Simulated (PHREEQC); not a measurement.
Part of a PHREEQC output (ion-association model, wateq4f.dat) (species under 1e-09 mol/kgw left out):

```
Initial solution 1.

-----------------------------Solution composition------------------------------

	Elements           Molality       Moles

	Ag                3.150e-02   3.150e-02
	Mn(2)             1.110e-01   1.110e-01
	N(5)              1.035e-01   1.035e-01
	S(6)              7.500e-02   7.500e-02

----------------------------Description of solution----------------------------

                                       pH  =   6.242      Charge balance
                                       pe  =   4.000
                        Activity of water  =   0.995
                 Ionic strength (mol/kgw)  =   2.918e-01
                       Mass of water (kg)  =   1.000e+00
                 Total alkalinity (eq/kg)  =   1.595e-15
                       Temperature (°C)  =  25.00
                  Electrical balance (eq)  =  -6.417e-12
 Percent error, 100*(Cat-|An|)/(Cat+|An|)  =  -0.00
                               Iterations  =   7
                                  Total H  = 1.110124e+02
                                  Total O  = 5.611672e+01

----------------------------Distribution of species----------------------------

                                               Log       Log       Log    mole V
   Species          Molality    Activity  Molality  Activity     Gamma  cm³/mol

   H+              7.305e-07   5.722e-07    -6.136    -6.242    -0.106      0.00
   OH-             2.575e-08   1.741e-08    -7.589    -7.759    -0.170     (0)
   H2O             5.551e+01   9.952e-01     1.744    -0.002     0.000     18.07
Ag            3.150e-02
   Ag+             2.619e-02   1.923e-02    -1.582    -1.716    -0.134     (0)
   AgSO4-          4.687e-03   3.441e-03    -2.329    -2.463    -0.134     (0)
   AgNO3           6.224e-04   6.656e-04    -3.206    -3.177     0.029     (0)
   AgOH            3.127e-08   3.344e-08    -7.505    -7.476     0.029     (0)
Mn(2)         1.110e-01
   Mn+2            7.648e-02   2.238e-02    -1.116    -1.650    -0.534     (0)
   MnSO4           3.414e-02   3.652e-02    -1.467    -1.438     0.029     (0)
   Mn(NO3)2        3.795e-04   4.059e-04    -3.421    -3.392     0.029     (0)
   MnOH+           1.400e-06   1.000e-06    -5.854    -6.000    -0.146     (0)
N(5)          1.035e-01
   NO3-            1.021e-01   6.750e-02    -0.991    -1.171    -0.180     (0)
   AgNO3           6.224e-04   6.656e-04    -3.206    -3.177     0.029     (0)
   Mn(NO3)2        3.795e-04   4.059e-04    -3.421    -3.392     0.029     (0)
S(6)          7.500e-02
   SO4-2           3.617e-02   9.177e-03    -1.442    -2.037    -0.596     (0)
   MnSO4           3.414e-02   3.652e-02    -1.467    -1.438     0.029     (0)
   AgSO4-          4.687e-03   3.441e-03    -2.329    -2.463    -0.134     (0)
   HSO4-           7.265e-07   5.106e-07    -6.139    -6.292    -0.153     (0)

------------------------------Saturation indices-------------------------------

  Phase               SI** log IAP   log K(298 K,   1 atm)

  Ag2O             -3.53      9.05   12.58  Ag2O
  AgMetal           7.79     -5.72  -13.51  Ag
  Birnessite      -12.29     31.32   43.60  MnO2
  H2(g)           -20.48    -23.63   -3.15  H2
  H2O(g)           -1.51     -0.00    1.51  H2O
  Hausmannite      -8.05     52.98   61.03  Mn3O4
  Manganite        -4.27     21.07   25.34  MnOOH
  MnSO4            -6.36     -3.69    2.67  MnSO4
  Nsutite         -11.25     31.32   42.56  MnO2
  O2(g)           -42.22    -45.11   -2.89  O2
  Pyrochroite      -4.37     10.83   15.20  Mn(OH)2
  Pyrolusite      -10.06     31.32   41.38  MnO2

**For a gas, SI = log10(fugacity). Fugacity = pressure * phi / 1 atm.
  For ideal gases, phi = 1.
```

### Question
What share of the S does its main species hold, and what mean charge does dissolved S carry?

### Answer
SO4-2 holds 48 % of the S; over all its species the charge per S is -1.03.

Precipitation was switched off in this run. Rows of some solids may be left out of the saturation table. The pe isn't typed and stays at its default of 4, so the indices of metals, sulfur and redox gases mean little.
